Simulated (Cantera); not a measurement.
Input (Python, Cantera) and output of one run.

```python
import numpy as np
import cantera as ct

gas_names = """
    TiO O H2O2 H O3
""".split()
cond_names = """
    Ti2O3(a) Ti2O3(b) Ti2O3(L) Ti3O5(a) Ti3O5(b) Ti3O5(L) Ti4O7(s) Ti4O7(L) TiO(a) TiO(b) TiO(L)
    TiO2(ru) TiO2(L)
""".split()


# ... load() reads the species with a 1 bar reference pressure and builds the phases ...
species = {s.name: s for s in load("nasa_gas.yaml", gas_names) + load("nasa_condensed.yaml", cond_names)}
# Each term lists the table entries of one substance; the one whose range holds T is used.
reactions = {
    '2 TiO(g) + O(g) = Ti2O3':
        [(-2, ['TiO']), (-1, ['O']), (1, ['Ti2O3(a)', 'Ti2O3(b)', 'Ti2O3(L)'])],
    'H2O2(g) + 8 Ti3O5 = 2 H(g) + 6 Ti4O7':
        [(-1, ['H2O2']), (-8, ['Ti3O5(a)', 'Ti3O5(b)', 'Ti3O5(L)']), (2, ['H']), (6, ['Ti4O7(s)', 'Ti4O7(L)'])],
    '3 TiO + O3(g) = 3 TiO2':
        [(-3, ['TiO(a)', 'TiO(b)', 'TiO(L)']), (-1, ['O3']), (3, ['TiO2(ru)', 'TiO2(L)'])],
}


def pick(names, T):
    return next(species[n] for n in names if species[n].thermo.min_temp <= T <= species[n].thermo.max_temp)


results = []
for label, terms in reactions.items():
    print(label)
    print("     T/K   dH/kJ  dS/(J/K)   dG/kJ   log10 K")
    for T in [300, 2148, 2173, 2198, 2223, 2248, 2273, 2298]:
        used = [(nu, pick(names, T)) for nu, names in terms]
        dH = sum(nu * s.thermo.h(T) for nu, s in used) / 1e6
        dS = sum(nu * s.thermo.s(T) for nu, s in used) / 1e3
        dG = dH - T * dS / 1e3
        logK = -dG * 1e6 / (ct.gas_constant * T * np.log(10))
        results.append((label, T, dH, dS, dG, logK, [s.name for _, s in used]))
        print(f"{T:8g} {dH:8.1f} {dS:8.1f} {dG:8.1f} {logK:8.2f}")
```

It prints:

```
2 TiO(g) + O(g) = Ti2O3
     T/K   dH/kJ  dS/(J/K)   dG/kJ   log10 K
     300  -1878.8   -550.4  -1713.6   298.37
    2148  -1683.2   -413.2   -795.6    19.35
    2173  -1681.7   -412.5   -785.3    18.88
    2198  -1680.2   -411.8   -775.0    18.42
    2223  -1678.8   -411.2   -764.7    17.97
    2248  -1677.3   -410.5   -754.5    17.53
    2273  -1675.9   -409.9   -744.2    17.10
    2298  -1674.4   -409.3   -734.0    16.68
H2O2(g) + 8 Ti3O5 = 2 H(g) + 6 Ti4O7
     T/K   dH/kJ  dS/(J/K)   dG/kJ   log10 K
     300   -181.6    152.7   -227.4    39.59
    2148   -288.5     -6.6   -274.2     6.67
    2173   -287.6     -6.3   -274.0     6.59
    2198   -286.8     -5.9   -273.9     6.51
    2223   -286.0     -5.5   -273.7     6.43
    2248   -285.1     -5.1   -273.6     6.36
    2273   -284.3     -4.8   -273.5     6.28
    2298   -283.5     -4.4   -273.4     6.21
3 TiO + O3(g) = 3 TiO2
     T/K   dH/kJ  dS/(J/K)   dG/kJ   log10 K
     300  -1348.1   -192.4  -1290.3   224.66
    2148  -1320.4   -186.8   -919.2    22.35
    2173  -1319.7   -186.5   -914.5    21.98
    2198  -1319.0   -186.2   -909.9    21.62
    2223  -1318.4   -185.9   -905.2    21.27
    2248  -1317.7   -185.6   -900.6    20.93
    2273  -1317.1   -185.3   -895.9    20.59
    2298  -1316.5   -185.0   -891.3    20.26
```

Cantera with NASA thermochemical tables; ideal gases at 1 bar, condensed phases pure. TiO: taken at fixed stoichiometry. Condensed species are held in their standard states even where they would react or evaporate.
